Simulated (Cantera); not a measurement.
What does this Cantera script print?

```python
import numpy as np
import cantera as ct

gas_names = """
    C CCL CCL2 CCL3 CCL4 CH CHCL CHCL3 CH2 CH2CL2 CH3 CH3CL CH4 C2 C2CL2 C2CL4 C2CL6 C2H C2HCL
    C2H2,acetylene C2H2,vinylidene C2H3,vinyl C2H4 C2H5 C2H6 C3 C3H3,propargyl C3H4,allene C3H4,propyne
    C3H4,cyclo- C3H5,allyl C3H6,propylene C3H6,cyclo- C3H7,n-propyl C3H7,i-propyl C3H8 C4 C4H2
    C4H4,1,3-cyclo- C4H6,butadiene C4H6,2-butyne C4H6,cyclo- C4H8,1-butene C4H8,cis2-buten
    C4H8,tr2-butene C4H8,isobutene C4H8,cyclo- C4H9,n-butyl C4H9,i-butyl C4H9,s-butyl C4H9,t-butyl
    C4H10,isobutane C4H10,n-butane C5 C5H6,1,3cyclo- C5H8,cyclo- C5H10,1-pentene C5H10,cyclo-
    C5H11,pentyl C5H11,t-pentyl C5H12,n-pentane C5H12,i-pentane CH3C(CH3)2CH3 C6H2 C6H5,phenyl C6H6
    C6H10,cyclo- C6H12,1-hexene C6H12,cyclo- C6H13,n-hexyl C7H7,benzyl C7H8 C7H14,1-heptene
    C7H15,n-heptyl C7H16,n-heptane C8H8,styrene C8H10,ethylbenz C8H16,1-octene C8H17,n-octyl
    C8H18,isooctane C8H18,n-octane C9H19,n-nonyl C10H8,naphthale C10H21,n-decyl C12H9,o-bipheny
    C12H10,bipheny CL CL2 H HCL H2 Si SiC SiC2 SiC4H12 SiCL SiCL2 SiCL3 SiCL4 SiH SiHCL3 SiH2 SiH2CL2
    SiH3 SiH3CL SiH4 Si2 Si2C Si3
""".split()
cond_names = """
    C(gr) C6H6(L) C7H8(L) C8H18(L),n-octa Si(cr) Si(L) SiC(b)
""".split()


def load(file, names, dense=False):
    # The tables refer to 1 bar. Condensed volumes are neglected.
    table = {s.name: s for s in ct.Species.list_from_file(file)}
    out = []
    for n in names:
        d = dict(table[n].input_data)
        d["thermo"] = dict(d["thermo"], **{"reference-pressure": 1e5})
        if dense:
            d["equation-of-state"] = {"model": "constant-volume", "density": "1e6 g/cm^3"}
        out.append(ct.Species.from_dict(d))
    return out


gas = ct.Solution(thermo="ideal-gas", species=load("nasa_gas.yaml", gas_names))
cond = {s.name: ct.Solution(thermo="fixed-stoichiometry", species=[s], name=s.name)
        for s in load("nasa_condensed.yaml", cond_names, dense=True)}
atoms = {
    'SiH2Cl2': {'Si': 1, 'H': 2, 'CL': 2},
    'C2H4': {'C': 2, 'H': 4},
    'H2': {'H': 2},
}
top_T = {'C(gr)': 4500, 'SiC(b)': 3050}  # K; cautious upper limits of use, not melting points


def equilibrate(T, P, feed):
    n = {}
    for name, mol in feed.items():
        for a, k in atoms[name].items():
            n[a] = n.get(a, 0.0) + k * mol
    gas.TPX = T, P, n
    mass = sum(n.values()) * gas.mean_molecular_weight
    gas.equilibrate("TP")
    valid = [c for c in cond.values() if c.min_temp <= T <= top_T.get(c.name, c.max_temp)]
    mix = ct.Mixture([(gas, mass / gas.mean_molecular_weight)] + [(c, 0.0) for c in valid])
    mix.T, mix.P = T, P
    mix.equilibrate("TP", solver="vcs", rtol=1e-11, max_steps=5000)
    return mix


results = []
feed = {'SiH2Cl2': 1, 'C2H4': 0.021, 'H2': 14}  # mol
P = 2600  # Pa
for T in [1173, 1273, 1373, 1473, 1573, 1673, 1773, 1873, 1973, 2073, 2173, 2273, 2373, 2473]:
    mix = equilibrate(T, P, feed)
    results.append((T, P, feed, dict(zip(mix.species_names, mix.species_moles))))
    x = sorted(zip(gas.X, gas.species_names), reverse=True)
    print(f"T = {T:g} K  P = {P:g} Pa  gas = {mix.phase_moles(0):.4g} mol")
    print("   x: " + "  ".join(f"{s} {v:.3e}" for v, s in x if v > 0.0001))
    print("   condensed (mol): " + ("  ".join(f"{mix.phase(i).name} {mix.phase_moles(i):.4g}"
          for i in range(1, mix.n_phases) if mix.phase_moles(i) > 1e-12) or "none"))
```

It prints:

```
T = 1173 K  P = 2600 Pa  gas = 15.82 mol
   x: H2 9.214e-01  HCL 5.539e-02  SiCL4 9.215e-03  SiCL2 7.575e-03  SiHCL3 3.572e-03  SiCL3 2.661e-03  SiH2CL2 1.773e-04
   condensed (mol): Si(cr) 0.5911  SiC(b) 0.04199
T = 1273 K  P = 2600 Pa  gas = 15.95 mol
   x: H2 9.061e-01  HCL 7.206e-02  SiCL2 1.482e-02  SiCL4 2.875e-03  SiCL3 2.549e-03  SiHCL3 1.445e-03  SiH2CL2 1.005e-04
   condensed (mol): Si(cr) 0.6104  SiC(b) 0.04199
T = 1373 K  P = 2600 Pa  gas = 16.01 mol
   x: H2 9.002e-01  HCL 7.781e-02  SiCL2 1.935e-02  SiCL3 1.562e-03  SiCL4 5.829e-04  SiHCL3 4.265e-04
   condensed (mol): Si(cr) 0.6063  SiC(b) 0.04199
T = 1473 K  P = 2600 Pa  gas = 16.03 mol
   x: H2 8.990e-01  HCL 7.837e-02  SiCL2 2.147e-02  SiCL3 8.510e-04  SiHCL3 1.243e-04  SiCL4 1.154e-04
   condensed (mol): Si(cr) 0.5958  SiC(b) 0.04199
T = 1573 K  P = 2600 Pa  gas = 16.04 mol
   x: H2 8.989e-01  HCL 7.761e-02  SiCL2 2.269e-02  SiCL3 4.770e-04  H 2.391e-04
   condensed (mol): Si(cr) 0.5849  SiC(b) 0.04199
T = 1673 K  P = 2600 Pa  gas = 16.05 mol
   x: H2 8.988e-01  HCL 7.659e-02  SiCL2 2.352e-02  H 6.696e-04  SiCL3 2.826e-04
   condensed (mol): Si(cr) 0.5745  SiC(b) 0.04199
T = 1773 K  P = 2600 Pa  gas = 16.06 mol
   x: H2 8.964e-01  HCL 7.902e-02  SiCL2 2.238e-02  H 1.670e-03  SiCL3 1.715e-04  CL 1.132e-04  SiCL 1.123e-04
   condensed (mol): Si(L) 0.5919  SiC(b) 0.04198
T = 1873 K  P = 2600 Pa  gas = 16.08 mol
   x: H2 8.926e-01  HCL 8.165e-02  SiCL2 2.092e-02  H 3.782e-03  Si 3.392e-04  SiCL 2.698e-04  CL 2.620e-04  SiCL3 1.082e-04
   condensed (mol): Si(L) 0.6082  SiC(b) 0.0419
T = 1973 K  P = 2600 Pa  gas = 16.14 mol
   x: H2 8.863e-01  HCL 8.360e-02  SiCL2 1.949e-02  H 7.878e-03  Si 1.214e-03  SiCL 5.893e-04  CL 5.553e-04  SiH 1.333e-04
   condensed (mol): Si(L) 0.6088  SiC(b) 0.04146
T = 2073 K  P = 2600 Pa  gas = 16.25 mol
   x: H2 8.753e-01  HCL 8.460e-02  SiCL2 1.802e-02  H 1.526e-02  Si 3.834e-03  SiCL 1.183e-03  CL 1.089e-03  SiH 3.326e-04  Si2C 1.414e-04  SiH2 1.387e-04
   condensed (mol): Si(L) 0.571  SiC(b) 0.03948
T = 2173 K  P = 2600 Pa  gas = 16.5 mol
   x: H2 8.549e-01  HCL 8.410e-02  H 2.767e-02  SiCL2 1.640e-02  Si 1.088e-02  SiCL 2.201e-03  CL 1.986e-03  SiH 7.570e-04  Si2C 5.811e-04  SiH2 2.243e-04  Si2 1.651e-04
   condensed (mol): Si(L) 0.4388  SiC(b) 0.03148
T = 2273 K  P = 2600 Pa  gas = 17.04 mol
   x: H2 8.172e-01  HCL 8.114e-02  H 4.710e-02  Si 2.813e-02  SiCL2 1.448e-02  SiCL 3.796e-03  CL 3.377e-03  Si2C 2.100e-03  SiH 1.581e-03  Si2 5.171e-04  SiH2 3.391e-04
   condensed (mol): Si(L) 0.07846  SiC(b) 0.002176
T = 2373 K  P = 2600 Pa  gas = 17.51 mol
   x: H2 7.763e-01  HCL 8.654e-02  H 7.631e-02  Si 3.746e-02  SiCL2 8.842e-03  CL 6.083e-03  SiCL 3.864e-03  Si2C 1.858e-03  SiH 1.723e-03  Si2 4.579e-04  SiH2 2.737e-04  SiC2 1.554e-04  C2H2,acetylene 1.125e-04
   condensed (mol): none
T = 2473 K  P = 2600 Pa  gas = 18.04 mol
   x: H2 7.294e-01  H 1.181e-01  HCL 8.828e-02  Si 4.228e-02  CL 1.013e-02  SiCL2 4.572e-03  SiCL 3.298e-03  SiH 1.604e-03  Si2C 1.254e-03  SiC2 3.137e-04  Si2 3.078e-04  C2H2,acetylene 2.177e-04  SiH2 1.920e-04
   condensed (mol): none
```

These are equilibrium values from Cantera (NASA tables, ideal gas, pure condensed phases), not measurements of a reactor. Mutual solubility and eutectic melting of coexisting phases are not modelled. The tables' values for SiCl, SiCl3 are old estimates; treat these amounts as uncertain. Gases not in the tables: Si2H6 and higher silanes.
